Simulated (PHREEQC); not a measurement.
PHREEQC input (ion-association model, wateq4f.dat):

```
SOLUTION 1
  temp 5
  units mol/kgw
  pH 7 charge
  As(5) 0.02
  Na 0.04
  N(-3) 0.091
  Cl 0.00064
  Ca 0.00032
END
```

Output (species under 1e-08 mol/kgw left out):

```
Initial solution 1.

-----------------------------Solution composition------------------------------

	Elements           Molality       Moles

	As(5)             2.000e-02   2.000e-02
	Ca                3.200e-04   3.200e-04
	Cl                6.400e-04   6.400e-04
	N(-3)             9.100e-02   9.100e-02
	Na                4.000e-02   4.000e-02

----------------------------Description of solution----------------------------

                                       pH  =  11.086      Charge balance
                                       pe  =   4.000
                        Activity of water  =   0.997
                 Ionic strength (mol/kgw)  =   8.111e-02
                       Mass of water (kg)  =   1.000e+00
                 Total alkalinity (eq/kg)  =   1.110e-01
                       Temperature (°C)  =   5.00
                  Electrical balance (eq)  =   3.805e-10
 Percent error, 100*(Cat-|An|)/(Cat+|An|)  =   0.00
                               Iterations  =   8
                                  Total H  = 1.113060e+02
                                  Total O  = 5.558651e+01

----------------------------Distribution of species----------------------------

                                               Log       Log       Log    mole V
   Species          Molality    Activity  Molality  Activity     Gamma  cm³/mol

   OH-             2.879e-04   2.254e-04    -3.541    -3.647    -0.106     (0)
   H2O             5.551e+01   9.974e-01     1.744    -0.001     0.000     18.02
As(5)         2.000e-02
   HAsO4-2         1.338e-02   5.448e-03    -1.874    -2.264    -0.390     (0)
   AsO4-3          6.622e-03   8.774e-04    -2.179    -3.057    -0.878     (0)
   H2AsO4-         8.873e-07   7.089e-07    -6.052    -6.149    -0.098     (0)
Ca            3.200e-04
   Ca+2            3.167e-04   1.347e-04    -3.499    -3.871    -0.371     (0)
   CaOH+           3.348e-06   2.718e-06    -5.475    -5.566    -0.090     (0)
Cl            6.400e-04
   Cl-             6.400e-04   5.025e-04    -3.194    -3.299    -0.105     (0)
N(-3)         9.100e-02
   NH3             8.409e-02   8.409e-02    -1.075    -1.075     0.000     (0)
   NH4+            6.912e-03   5.522e-03    -2.160    -2.258    -0.098     (0)
Na            4.000e-02
   Na+             4.000e-02   3.202e-02    -1.398    -1.495    -0.097     (0)

------------------------------Saturation indices-------------------------------

  Phase               SI** log IAP   log K(278 K,   1 atm)

  As2O5(cr)       -38.67    -30.05    8.63  As2O5
  Ca3(AsO4)2:4w     1.17    -17.73  -18.91  Ca3(AsO4)2:4H2O
  H2(g)           -30.17    -33.23   -3.06  H2
  H2O(g)           -2.07     -0.00    2.06  H2O
  Halite           -6.33     -4.79    1.53  NaCl
  NH3(g)           -3.28     -1.08    2.20  NH3
  O2(g)           -30.13    -32.84   -2.71  O2
  Portlandite      -6.13     18.30   24.43  Ca(OH)2

**For a gas, SI = log10(fugacity). Fugacity = pressure * phi / 1 atm.
  For ideal gases, phi = 1.
```

This is a speciation only: nothing precipitates in the calculation. Species that the database lacks are ignored. Away from 25 °C the constants follow the database's enthalpies or fits; those with neither stay at their 25 °C values. The database has no arsenate complexes of Ca. Rows of some solids may be left out of the saturation table. The pe isn't typed and stays at its default of 4, so the indices of metals, sulfur and redox gases mean little. Solids whose constants lack an enthalpy keep their 25 °C log K in the table.
